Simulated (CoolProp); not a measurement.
A single-stage vapour-compression cycle with the fluid: evaporating at 240.15 K (dew point), condensing at 295.15 K (bubble point), superheat 5 K, subcooling 8 K, compressor efficiency 0.75, no pressure losses. The same conditions are run with several fluids, on thermodynamics alone (safety and materials aside).

Model: reference Helmholtz-energy equation of state of each fluid (R1336mzz(E): Akasaka 2023; R407C: Lemmon 2003; R1123: Akasaka 2020; R1234ze(E): Thol 2016; 1-butene: Lemmon 2005; R143a: Lemmon and Jacobsen 2000), in CoolProp. Blends and air are pseudo-pure fits.

```csv
fluid,cooling COP,pressure ratio,discharge temperature (K),refrigerating effect (kJ/kg),volumetric capacity (kJ/m³)
R1336mzz(E),2.69,12.9,306.0,120,132
R407C,2.35,9.09,347.5,176,935
R1123,2.52,5.51,329.2,140,2200
R1234ze(E),2.72,8.63,315.7,146,442
1-butene,2.83,8.66,327.0,322,282
R143a,2.62,6.13,323.3,152,1280
```
